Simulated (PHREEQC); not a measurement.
Part of a PHREEQC output (ion-association model, phreeqc.dat) (species under 1e-09 mol/kgw left out):

```
Initial solution 1.

-----------------------------Solution composition------------------------------

	Elements           Molality       Moles

	Cl                7.200e-02   7.200e-02
	Mg                1.400e-04   1.400e-04
	Na                4.200e-01   4.200e-01
	S(6)              2.101e-01   2.101e-01
	Sr                3.600e-02   3.600e-02

----------------------------Description of solution----------------------------

                                       pH  =   7.238      Charge balance
                                       pe  =   4.000
    Specific Conductance (µS/cm,  25°C)  = 29397
                        Density (g/cm³)  =   1.02760
                               Volume (L)  =   1.00774
                        Activity of water  =   0.989
                 Ionic strength (mol/kgw)  =   5.555e-01
                       Mass of water (kg)  =   1.000e+00
                 Total alkalinity (eq/kg)  =  -4.678e-17
                       Temperature (°C)  =  25.00
                  Electrical balance (eq)  =   1.191e-15
 Percent error, 100*(Cat-|An|)/(Cat+|An|)  =   0.00
                               Iterations  =   8
                                  Total H  = 1.110124e+02
                                  Total O  = 5.634678e+01

----------------------------Distribution of species----------------------------

                                               Log       Log       Log    mole V
   Species          Molality    Activity  Molality  Activity     Gamma  cm³/mol

   OH-             2.771e-07   1.729e-07    -6.557    -6.762    -0.205     -2.83
   H+              7.605e-08   5.787e-08    -7.119    -7.238    -0.119      0.00
   H2O             5.551e+01   9.887e-01     1.744    -0.005     0.000     18.07
Cl            7.200e-02
   Cl-             7.200e-02   4.629e-02    -1.143    -1.334    -0.192     18.72
Mg            1.400e-04
   MgSO4           8.677e-05   9.861e-05    -4.062    -4.006     0.056      5.84
   Mg+2            5.323e-05   1.546e-05    -4.274    -4.811    -0.537    -20.51
   MgOH+           1.345e-09   9.592e-10    -8.871    -9.018    -0.147     (0)
Na            4.200e-01
   Na+             3.676e-01   2.635e-01    -0.435    -0.579    -0.145     -0.59
   NaSO4-          5.237e-02   3.593e-02    -1.281    -1.445    -0.164     20.46
S(6)          2.101e-01
   SO4-2           1.382e-01   2.720e-02    -0.860    -1.565    -0.706     17.21
   NaSO4-          5.237e-02   3.593e-02    -1.281    -1.445    -0.164     20.46
   SrSO4           1.948e-02   2.214e-02    -1.710    -1.655     0.056     24.24
   MgSO4           8.677e-05   9.861e-05    -4.062    -4.006     0.056      5.84
   HSO4-           2.078e-07   1.530e-07    -6.682    -6.815    -0.133     40.90
Sr            3.600e-02
   SrSO4           1.948e-02   2.214e-02    -1.710    -1.655     0.056     24.24
   Sr+2            1.652e-02   4.174e-03    -1.782    -2.379    -0.597    -16.61
   SrOH+           5.421e-09   3.658e-09    -8.266    -8.437    -0.171     (0)

------------------------------Saturation indices-------------------------------

  Phase               SI** log IAP   log K(298 K,   1 atm)

  Celestite         2.71     -3.94   -6.66  SrSO4
  H2(g)           -22.52    -25.63   -3.10  H2
  H2O(g)           -1.51     -0.00    1.50  H2O
  Halite           -3.48     -1.91    1.57  NaCl
  O2(g)           -38.25    -41.14   -2.89  O2

**For a gas, SI = log10(fugacity). Fugacity = pressure * phi / 1 atm.
  For ideal gases, phi = 1.
```

### Question
What share of the Mg does its main species hold, and what mean charge does dissolved Mg carry?

### Answer
MgSO4 holds 62 % of the Mg; over all its species the charge per Mg is 0.76.

Precipitation was switched off in this run. Saturation is exceeded, for instance for Celestite; the values hold only as long as no solid forms. Complexes and solids missing from the database can't appear. Rows of some solids may be left out of the saturation table. The pe isn't typed and stays at its default of 4, so the indices of metals, sulfur and redox gases mean little.
